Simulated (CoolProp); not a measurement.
A single-stage vapour-compression cycle with the fluid: evaporating at 294.15 K (dew point), condensing at 337.15 K (bubble point), superheat 5 K, subcooling 5 K, compressor efficiency 0.9, no pressure losses. The same conditions are run with several fluids, on thermodynamics alone (safety and materials aside).

Model: reference Helmholtz-energy equation of state of each fluid (R1234yf: Lemmon 2022; n-hexane: Thol 2019; ammonia: Gao 2020; n-butane: Bücker 2006; R11: Jacobsen 1992; chloromethane (R40): Thol 2014), in CoolProp.

| fluid | cooling COP | pressure ratio | discharge temperature (K) | refrigerating effect (kJ/kg) | volumetric capacity (kJ/m³) |
|---|---|---|---|---|---|
| R1234yf | 4.55 | 2.95 | 341.1 | 97.9 | 3210 |
| n-hexane | 5.38 | 5.16 | 337.2 | 288 | 171 |
| ammonia | 5.15 | 3.25 | 397.7 | 1010 | 6790 |
| n-butane | 5.20 | 3.28 | 338.0 | 278 | 1490 |
| R11 | 5.52 | 3.79 | 350.4 | 151 | 793 |
| chloromethane (R40) | 5.26 | 3.04 | 380.4 | 320 | 3680 |

The compression ends wet for: n-hexane.
